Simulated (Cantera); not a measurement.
Input: 1 mol Fe2O3, a varied amount of HCl, equilibrated at 6.30e-5 bar.

These are equilibrium values from Cantera (NASA tables, ideal gas, pure condensed phases), not measurements of a reactor. Candidate condensed phases: Fe, FeCl2, FeCl3, FeO, Fe(OH)2, Fe(OH)3, Fe2O3, Fe3O4, H2O; 22 gas species. Mutual solubility and eutectic melting of coexisting phases are not modelled. Kinetics and transport are ignored.

Q: What condenses at these points (T in K, n(HCl) in mol): (1275, 10); (1175, 18); (1425, 5.4); (1375, 34); (1225, 2.9); (1175, 2.9)?

A: 
```tsv
T (K)	n(HCl) in mol	condensed phases	Fe condensed (%)
1275	10	Fe3O4	53.4
1175	18	Fe2O3	48.4
1425	5.4	Fe3O4	58.9
1375	34	gas only	0.0
1225	2.9	Fe2O3 + Fe3O4	89.1
1175	2.9	Fe2O3	91.7
```
